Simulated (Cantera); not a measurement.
Thermodynamics of sublimation and decomposition of ceramics, feed Si₃N₄ + C + H₂

Feed: 1 mol Si₃N₄, 0.03 mol C, 0.018 mol H₂.

Equilibrium computed with Cantera from the NASA thermochemical tables; the gas is ideal and each condensed phase is pure. Candidate condensed phases: C, C₆H₆, C₇H₈, C₈H₁₈, Si, SiC, Si₃N₄; 105 gas species. Mutual solubility and eutectic melting of coexisting phases are not modelled. Equilibrium is a limit: real reactors are often held back by kinetics, nucleation or transport.

Task: Map the stable condensed phases over T = 1850, 1950, 2050, 2150, 2250, 2350, 2450, 2550, 2650 K and P in Pa = 1, 7.2, 52, 370, 2700, 19000, 140000, 1000000.

Result: 
```
T in K \ P in Pa
               1     7.2      52     370    2700   19000  140000 1000000
   2650        A       A       A       A       B       B       C       C
   2550        A       A       A       A       B       C       C       C
   2450        A       A       A       A       B       C       C       C
   2350        A       A       A       B       C       C       C       D
   2250        A       A       A       C       C       C       C       E
   2150        A       A       B       C       C       C       D       E
   2050        A       A       C       C       C       C       E       E
   1950        A       C       C       C       C       E       E       E
   1850        A       C       C       C       D       E       E       F
```
A: gas only; B: Si; C: Si + SiC; D: Si + SiC + Si₃N₄; E: SiC + Si₃N₄; F: C + SiC + Si₃N₄.
